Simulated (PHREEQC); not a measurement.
Solution (25 °C): 0.12 mol/kgw Na2SO4. Closed to the air; pH follows from the charge balance.

All values are PHREEQC results (Pitzer model, pitzer.dat), not measurements.

Question: Give the saturation index SI = log(IAP/K) of Mirabilite (Na2SO4:10H2O), Thenardite (Na2SO4), before anything precipitates. Which could form?

Answer: Mirabilite -2.06; Thenardite -2.97. All of them are undersaturated.
